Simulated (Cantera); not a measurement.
Cantera with NASA thermochemical tables; ideal gases at 1 bar, condensed phases pure. Values are per mole of reaction as written; species without (g) are pure solids or liquids, kept so even where they would boil at 1 bar.

OH(g) + Cs(g) ⇌ CsOH

```
T (K)  ΔH° (kJ)  ΔS° (J/K)  ΔG° (kJ)  log10 K  condensed phases
-----  --------  ---------  --------  -------  ----------------
300      -532.5     -260.5    -454.4    79.11           CsOH(s)
598      -512.5     -219.1    -381.4    33.32           CsOH(l)
648      -510.9     -216.6    -370.5    29.87           CsOH(l)
698         [?]        [?]       [?]      [?]           CsOH(l)
748      -507.8     -212.1    -349.1    24.38           CsOH(l)
798      -506.2     -210.1    -338.5    22.16           CsOH(l)
848      -504.7     -208.3    -328.1    20.21           CsOH(l)
898      -503.2     -206.5    -317.7    18.48           CsOH(l)
948      -501.6     -204.8    -307.4    16.94           CsOH(l)
998         [?]        [?]       [?]      [?]           CsOH(l)
1048     -498.6     -201.8    -287.1    14.31           CsOH(l)
1098     -497.1     -200.4    -277.0    13.18           CsOH(l)
```

**Question.** Complete the blanks.

**Answer.** 
- 698, ΔH° (kJ): -509.3
- 698, ΔS° (J/K): -214.3
- 698, ΔG° (kJ): -359.8
- 698, log10 K: 26.92
- 998, ΔH° (kJ): -500.1
- 998, ΔS° (J/K): -203.3
- 998, ΔG° (kJ): -297.2
- 998, log10 K: 15.56
